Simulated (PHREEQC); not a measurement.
Part of a PHREEQC output (ion-association model, phreeqc.dat) (species under 1e-09 mol/kgw left out):

```
Initial solution 1.

-----------------------------Solution composition------------------------------

	Elements           Molality       Moles

	Cl                4.200e-04   4.200e-04
	K                 3.600e-02   3.600e-02
	Li                4.200e-04   4.200e-04
	S(6)              3.600e-02   3.600e-02

----------------------------Description of solution----------------------------

                                       pH  =   1.970      Charge balance
                                       pe  =   4.000
    Specific Conductance (µS/cm,  80°C)  = 20705
                        Density (g/cm³)  =   0.97509
                               Volume (L)  =   1.03060
                        Activity of water  =   0.999
                 Ionic strength (mol/kgw)  =   5.765e-02
                       Mass of water (kg)  =   1.000e+00
                 Total alkalinity (eq/kg)  =  -3.600e-02
                       Temperature (°C)  =  80.00
                  Electrical balance (eq)  =  -3.678e-16
 Percent error, 100*(Cat-|An|)/(Cat+|An|)  =  -0.00
                               Iterations  =  10
                                  Total H  = 1.110484e+02
                                  Total O  = 5.565022e+01

----------------------------Distribution of species----------------------------

                                               Log       Log       Log    mole V
   Species          Molality    Activity  Molality  Activity     Gamma  cm³/mol

   H+              1.286e-02   1.071e-02    -1.891    -1.970    -0.079      0.00
   H2O             5.551e+01   9.986e-01     1.744    -0.001     0.000     18.54
Cl            4.200e-04
   Cl-             4.200e-04   3.298e-04    -3.377    -3.482    -0.105     17.68
K             3.600e-02
   K+              3.376e-02   2.646e-02    -1.472    -1.577    -0.106     10.19
   KSO4-           2.238e-03   1.797e-03    -2.650    -2.746    -0.095     34.20
Li            4.200e-04
   Li+             4.122e-04   3.333e-04    -3.385    -3.477    -0.092     -2.29
   LiSO4-          7.831e-06   6.255e-06    -5.106    -5.204    -0.098     (0)
S(6)          3.600e-02
   HSO4-           2.314e-02   1.835e-02    -1.636    -1.736    -0.101     41.59
   SO4-2           1.061e-02   4.299e-03    -1.974    -2.367    -0.392     16.30
   KSO4-           2.238e-03   1.797e-03    -2.650    -2.746    -0.095     34.20
   LiSO4-          7.831e-06   6.255e-06    -5.106    -5.204    -0.098     (0)

------------------------------Saturation indices-------------------------------

  Phase               SI** log IAP   log K(353 K,   1 atm)

  H2(g)           -12.16    -15.29   -3.13  H2
  H2O(g)           -0.33     -0.00    0.33  H2O
  O2(g)           -43.71    -46.81   -3.11  O2
  Sylvite          -6.19     -5.06    1.13  KCl

**For a gas, SI = log10(fugacity). Fugacity = pressure * phi / 1 atm.
  For ideal gases, phi = 1.
```

Question: What share of the S does its main species hold, and what mean charge does dissolved S carry?

Answer: HSO4- holds 64 % of the S; over all its species the charge per S is -1.29.

Precipitation was switched off in this run. At this temperature some constants are extrapolated from 25 °C, and those without enthalpy data are left unchanged. Rows of some solids may be left out of the saturation table. The pe isn't typed and stays at its default of 4, so the indices of metals, sulfur and redox gases mean little. Solids whose constants lack an enthalpy keep their 25 °C log K in the table.
